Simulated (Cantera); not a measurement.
A closed system holds: 1 mol HF, 0.057 mol SO₂, 0.072 mol O₂, equilibrated at 2298.15 K and 113000 Torr.

Method: chemical equilibrium by Gibbs-energy minimisation in Cantera with the NASA 1993 tables (ideal gas, pure condensed phases). Candidate condensed phases: H₂O, H₂SO₄, S; 43 gas species. The ideal-gas law is rough above about 30 bar. The tables' values for SOF₂ are old estimates; treat these amounts as uncertain. The numbers say what is thermodynamically allowed, not how fast it happens.

Base state: HF 0.883, O₂ 0.0632, SO₂ 0.0498, F 0.00113, H₂O 0.000777, H₂F₂ 0.000769, SO₃ 0.000418, SO₂F₂ 0.000182 (mole fractions); condensed: gas only.

### Question
What changes in the equilibrium state with this change: SO₂ from 0.057 to 0.39 mol?

### Answer
| species | before | after |
|---|---|---|
| HF | 0.883 | 0.682 |
| SO₂ | 0.0498 | 0.265 |
| O₂ | 0.0632 | 0.0480 |
| SO | 2.52e-5 | 0.000154 |
| SO₃ | 0.000418 | 0.00193 |
| SOF₂ | 9.56e-5 | 0.000247 |
| SO₂F₂ | 0.000182 | 0.000408 |
| H₂F₂ | 0.000769 | 0.000459 |

### Question
What changes in the equilibrium state with this change: 0.0018 mol NH₃ added?

### Answer
```tsv
species	before	after
HF	0.883	0.882
O₂	0.0632	0.0619
SO₂	0.0498	0.0499
H₂O	0.000777	0.00265
N₂	0	0.000671
NO	0	0.000248
```
